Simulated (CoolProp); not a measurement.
A single-stage vapour-compression cycle with CHF3 (R23): evaporating at 208.15 K (dew point), condensing at 243.15 K (bubble point), superheat 5 K, subcooling 8 K, compressor efficiency 0.9, no pressure losses. Each further row changes one setting.

Model: reference Helmholtz-energy equation of state, Penoncello 2003, in CoolProp.

| case | cooling COP | pressure ratio | discharge temperature (K) | refrigerating effect (kJ/kg) | volumetric capacity (kJ/m³) |
|---|---|---|---|---|---|
| as stated | 4.64 | 4.07 | 283.5 | 193 | 2020 |
| evaporating temperature 213.15 K | 5.67 | 3.23 | 277.1 | 195 | 2540 |
| condensing temperature 238.15 K | 5.56 | 3.42 | 274.1 | 200 | 2090 |
| subcooling 13 K | 4.80 | 4.07 | 283.5 | 199 | 2090 |
| superheat 15 K | 4.55 | 4.07 | 295.4 | 200 | 1980 |
| compressor efficiency 0.8 | 4.12 | 4.07 | 289.8 | 193 | 2020 |
